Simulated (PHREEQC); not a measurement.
PHREEQC input (ion-association model, wateq4f.dat):

```
SOLUTION_SPECIES
  PO4-3 + 3H+ = H3PO4  # constants of phreeqc.dat
    -log_k 21.721
    -delta_h -10.1 kJ
SOLUTION 1
  temp 30
  units mol/kgw
  pH 7 charge
  P 0.19
  Na 0.19
  F 0.23
END
```

Output (species under 1e-12 mol/kgw left out):

```
Initial solution 1.

-----------------------------Solution composition------------------------------

	Elements           Molality       Moles

	F                 2.300e-01   2.300e-01
	Na                1.900e-01   1.900e-01
	P                 1.900e-01   1.900e-01

----------------------------Description of solution----------------------------

                                       pH  =   2.532      Charge balance
                                       pe  =   4.000
                        Activity of water  =   0.990
                 Ionic strength (mol/kgw)  =   1.919e-01
                       Mass of water (kg)  =   1.000e+00
                 Total alkalinity (eq/kg)  =  -2.300e-01
                       Temperature (°C)  =  30.00
                  Electrical balance (eq)  =   1.153e-10
 Percent error, 100*(Cat-|An|)/(Cat+|An|)  =   0.00
                               Iterations  =   9
                                  Total H  = 1.116224e+02
                                  Total O  = 5.626622e+01

----------------------------Distribution of species----------------------------

                                               Log       Log       Log    mole V
   Species          Molality    Activity  Molality  Activity     Gamma  cm³/mol

   H+              3.683e-03   2.939e-03    -2.434    -2.532    -0.098      0.00
   OH-             6.885e-12   4.877e-12   -11.162   -11.312    -0.150     (0)
   H2O             5.551e+01   9.903e-01     1.744    -0.004     0.000     18.09
F             2.300e-01
   HF              1.096e-01   1.145e-01    -0.960    -0.941     0.019     (0)
   F-              3.350e-02   2.373e-02    -1.475    -1.625    -0.150     (0)
   H2F2            2.728e-02   2.851e-02    -1.564    -1.545     0.019     (0)
   HF2-            1.526e-02   1.081e-02    -1.816    -1.966    -0.150     (0)
   NaF             1.829e-03   1.911e-03    -2.738    -2.719     0.019     (0)
Na            1.900e-01
   Na+             1.882e-01   1.400e-01    -0.725    -0.854    -0.129     (0)
   NaF             1.829e-03   1.911e-03    -2.738    -2.719     0.019     (0)
   NaHPO4-         8.480e-07   6.334e-07    -6.072    -6.198    -0.127     (0)
P             1.900e-01
   H2PO4-          1.431e-01   1.069e-01    -0.844    -0.971    -0.127     (0)
   H3PO4           4.692e-02   4.904e-02    -1.329    -1.309     0.019     (0)
   HPO4-2          7.752e-06   2.321e-06    -5.111    -5.634    -0.524     (0)
   NaHPO4-         8.480e-07   6.334e-07    -6.072    -6.198    -0.127     (0)

------------------------------Saturation indices-------------------------------

  Phase               SI** log IAP   log K(303 K,   1 atm)

  H2(g)           -13.06    -16.23   -3.17  H2
  H2O(g)           -1.39     -0.00    1.38  H2O
  O2(g)           -55.41    -58.33   -2.93  O2

**For a gas, SI = log10(fugacity). Fugacity = pressure * phi / 1 atm.
  For ideal gases, phi = 1.
```

Precipitation was switched off in this run. wateq4f.dat counts part of the HF as a dimer, H2F2, which phreeqc.dat doesn't know; its constant is uncertain. H3PO4, which wateq4f.dat lacks, is added to it with the constant of phreeqc.dat. Rows of some solids may be left out of the saturation table. The pe isn't typed and stays at its default of 4, so the indices of metals, sulfur and redox gases mean little.
